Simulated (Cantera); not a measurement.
Input (Python, Cantera) and output of one run.

```python
import numpy as np
import cantera as ct

gas_names = [...]  # 87 gases of nasa_gas.yaml made of C, H, Si
cond_names = """
    C(gr) C6H6(L) C7H8(L) C8H18(L),n-octa Si(cr) Si(L) SiC(b)
""".split()


# ... load() reads the species with a 1 bar reference pressure and builds the phases ...
atoms = {
    'SiH4': {'Si': 1, 'H': 4},
    'C2H2': {'C': 2, 'H': 2},
    'H2': {'H': 2},
}
top_T = {'C(gr)': 4500, 'SiC(b)': 3050}  # K; cautious upper limits of use, not melting points


# ... equilibrate(T, P, feed) seeds the gas with the atoms and calls Mixture.equilibrate('TP', solver="gibbs", rtol=1e-10, max_steps=50000) ...
results = []
feed = {'SiH4': 1, 'C2H2': 0.36, 'H2': 170}  # mol
for P in [100, 240, 560, 1300, 3200, 7500, 18000, 42000, 100000]:
    for T in [948, 1098, 1248, 1398, 1548, 1698, 1848, 1998, 2148, 2298, 2448, 2598]:
        mix = equilibrate(T, P, feed)
        results.append((T, P, feed, dict(zip(mix.species_names, mix.species_moles))))

for T, P, feed, n in results:
    print(f"{T:7g} {P:10.4g}  " + (" + ".join(c for c in cond_names if n.get(c, 0) > 1e-12) or "gas only"))
```

It prints:

```
    948        100  Si(cr) + SiC(b)
   1098        100  Si(cr) + SiC(b)
   1248        100  Si(cr) + SiC(b)
   1398        100  Si(cr) + SiC(b)
   1548        100  Si(cr) + SiC(b)
   1698        100  Si(L) + SiC(b)
   1848        100  SiC(b)
   1998        100  SiC(b)
   2148        100  gas only
   2298        100  gas only
   2448        100  gas only
   2598        100  gas only
    948        240  Si(cr) + SiC(b)
   1098        240  Si(cr) + SiC(b)
   1248        240  Si(cr) + SiC(b)
   1398        240  Si(cr) + SiC(b)
   1548        240  Si(cr) + SiC(b)
   1698        240  Si(L) + SiC(b)
   1848        240  SiC(b)
   1998        240  SiC(b)
   2148        240  gas only
   2298        240  gas only
   2448        240  gas only
   2598        240  gas only
    948        560  Si(cr) + SiC(b)
   1098        560  Si(cr) + SiC(b)
   1248        560  Si(cr) + SiC(b)
   1398        560  Si(cr) + SiC(b)
   1548        560  Si(cr) + SiC(b)
   1698        560  Si(L) + SiC(b)
   1848        560  Si(L) + SiC(b)
   1998        560  SiC(b)
   2148        560  SiC(b)
   2298        560  gas only
   2448        560  gas only
   2598        560  gas only
    948       1300  Si(cr) + SiC(b)
   1098       1300  Si(cr) + SiC(b)
   1248       1300  Si(cr) + SiC(b)
   1398       1300  Si(cr) + SiC(b)
   1548       1300  Si(cr) + SiC(b)
   1698       1300  Si(L) + SiC(b)
   1848       1300  Si(L) + SiC(b)
   1998       1300  SiC(b)
   2148       1300  SiC(b)
   2298       1300  gas only
   2448       1300  gas only
   2598       1300  gas only
    948       3200  Si(cr) + SiC(b)
   1098       3200  Si(cr) + SiC(b)
   1248       3200  Si(cr) + SiC(b)
   1398       3200  Si(cr) + SiC(b)
   1548       3200  Si(cr) + SiC(b)
   1698       3200  Si(L) + SiC(b)
   1848       3200  Si(L) + SiC(b)
   1998       3200  SiC(b)
   2148       3200  SiC(b)
   2298       3200  gas only
   2448       3200  gas only
   2598       3200  gas only
    948       7500  Si(cr) + SiC(b)
   1098       7500  Si(cr) + SiC(b)
   1248       7500  Si(cr) + SiC(b)
   1398       7500  Si(cr) + SiC(b)
   1548       7500  Si(cr) + SiC(b)
   1698       7500  Si(L) + SiC(b)
   1848       7500  Si(L) + SiC(b)
   1998       7500  Si(L) + SiC(b)
   2148       7500  SiC(b)
   2298       7500  SiC(b)
   2448       7500  gas only
   2598       7500  gas only
    948    1.8e+04  Si(cr) + SiC(b)
   1098    1.8e+04  Si(cr) + SiC(b)
   1248    1.8e+04  Si(cr) + SiC(b)
   1398    1.8e+04  Si(cr) + SiC(b)
   1548    1.8e+04  Si(cr) + SiC(b)
   1698    1.8e+04  Si(L) + SiC(b)
   1848    1.8e+04  Si(L) + SiC(b)
   1998    1.8e+04  Si(L) + SiC(b)
   2148    1.8e+04  SiC(b)
   2298    1.8e+04  SiC(b)
   2448    1.8e+04  gas only
   2598    1.8e+04  gas only
    948    4.2e+04  Si(cr) + SiC(b)
   1098    4.2e+04  Si(cr) + SiC(b)
   1248    4.2e+04  Si(cr) + SiC(b)
   1398    4.2e+04  Si(cr) + SiC(b)
   1548    4.2e+04  Si(cr) + SiC(b)
   1698    4.2e+04  Si(L) + SiC(b)
   1848    4.2e+04  Si(L) + SiC(b)
   1998    4.2e+04  Si(L) + SiC(b)
   2148    4.2e+04  Si(L) + SiC(b)
   2298    4.2e+04  SiC(b)
   2448    4.2e+04  gas only
   2598    4.2e+04  gas only
    948      1e+05  Si(cr) + SiC(b)
   1098      1e+05  Si(cr) + SiC(b)
   1248      1e+05  Si(cr) + SiC(b)
   1398      1e+05  Si(cr) + SiC(b)
   1548      1e+05  Si(cr) + SiC(b)
   1698      1e+05  Si(L) + SiC(b)
   1848      1e+05  Si(L) + SiC(b)
   1998      1e+05  Si(L) + SiC(b)
   2148      1e+05  Si(L) + SiC(b)
   2298      1e+05  SiC(b)
   2448      1e+05  SiC(b)
   2598      1e+05  gas only
```

Method: chemical equilibrium by Gibbs-energy minimisation in Cantera with the NASA 1993 tables (ideal gas, pure condensed phases). Mutual solubility and eutectic melting of coexisting phases are not modelled.
